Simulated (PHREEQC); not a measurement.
Part of a PHREEQC output (ion-association model, wateq4f.dat) (species under 1e-09 mol/kgw left out):

```
Initial solution 1.

-----------------------------Solution composition------------------------------

	Elements           Molality       Moles

	Cl                1.040e-03   1.040e-03
	Mn(2)             4.500e-05   4.500e-05
	Na                9.500e-04   9.500e-04
	S(-2)             1.100e-03   1.100e-03

----------------------------Description of solution----------------------------

                                       pH  =   4.952      Charge balance
                                       pe  =   4.000
                        Activity of water  =   1.000
                 Ionic strength (mol/kgw)  =   1.096e-03
                       Mass of water (kg)  =   1.000e+00
                 Total alkalinity (eq/kg)  =  -2.018e-16
                       Temperature (°C)  =  25.00
                  Electrical balance (eq)  =   2.020e-16
 Percent error, 100*(Cat-|An|)/(Cat+|An|)  =   0.00
                               Iterations  =   7
                                  Total H  = 1.110146e+02
                                  Total O  = 5.550622e+01

----------------------------Distribution of species----------------------------

                                               Log       Log       Log    mole V
   Species          Molality    Activity  Molality  Activity     Gamma  cm³/mol

   H+              1.157e-05   1.117e-05    -4.937    -4.952    -0.015      0.00
   H2O             5.551e+01   9.999e-01     1.744    -0.000     0.000     18.07
Cl            1.040e-03
   Cl-             1.040e-03   1.002e-03    -2.983    -2.999    -0.016     (0)
   MnCl+           1.640e-07   1.581e-07    -6.785    -6.801    -0.016     (0)
Mn(2)         4.500e-05
   Mn+2            4.484e-05   3.875e-05    -4.348    -4.412    -0.063     (0)
   MnCl+           1.640e-07   1.581e-07    -6.785    -6.801    -0.016     (0)
Na            9.500e-04
   Na+             9.500e-04   9.154e-04    -3.022    -3.038    -0.016     (0)
S(-2)         1.100e-03
   H2S             1.088e-03   1.089e-03    -2.963    -2.963     0.000     (0)
   HS-             1.157e-05   1.115e-05    -4.937    -4.953    -0.016     (0)

------------------------------Saturation indices-------------------------------

  Phase               SI** log IAP   log K(298 K,   1 atm)

  Birnessite      -20.21     23.40   43.60  MnO2
  H2(g)           -17.90    -21.05   -3.15  H2
  H2O(g)           -1.51     -0.00    1.51  H2O
  H2S(g)           -1.97     -2.96   -1.00  H2S
  Halite           -7.62     -6.04    1.58  NaCl
  Hausmannite     -26.65     34.38   61.03  Mn3O4
  Manganite       -10.90     14.44   25.34  MnOOH
  MnCl2:4H2O      -13.12    -10.41    2.71  MnCl2:4H2O
  MnS(Green)       -8.21     -4.41    3.80  MnS
  Nsutite         -19.17     23.40   42.56  MnO2
  O2(g)           -47.38    -50.27   -2.89  O2
  Pyrochroite      -9.71      5.49   15.20  Mn(OH)2
  Pyrolusite      -17.98     23.40   41.38  MnO2
  Sulfur           10.11     -4.92  -15.03  S

**For a gas, SI = log10(fugacity). Fugacity = pressure * phi / 1 atm.
  For ideal gases, phi = 1.
```

Question: What share of the S does its main species hold, and what mean charge does dissolved S carry?

Answer: H2S holds 99 % of the S; over all its species the charge per S is -0.01.

This is a speciation only: nothing precipitates in the calculation. Species that the database lacks are ignored. The polysulfide entries of wateq4f.dat were taken out for this run. Rows of some solids may be left out of the saturation table. The pe isn't typed and stays at its default of 4, so the indices of metals, sulfur and redox gases mean little.
